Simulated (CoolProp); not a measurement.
Computed with CoolProp (reference Helmholtz-energy equation of state, Akasaka 2012).

Problem. For CF3OCH3 (HFE-143m), give the phase and the density (kg/m³), cv (kJ/(kg K)), speed of sound (m/s) at 47.75 °C and 3300 kPa; 12.45 °C and 1370 kPa.

Solution. 
- 47.75 °C and 3300 kPa: liquid; density 1030, cv 1.01, speed of sound 434
- 12.45 °C and 1370 kPa: liquid; density 1140, cv 0.965, speed of sound 565
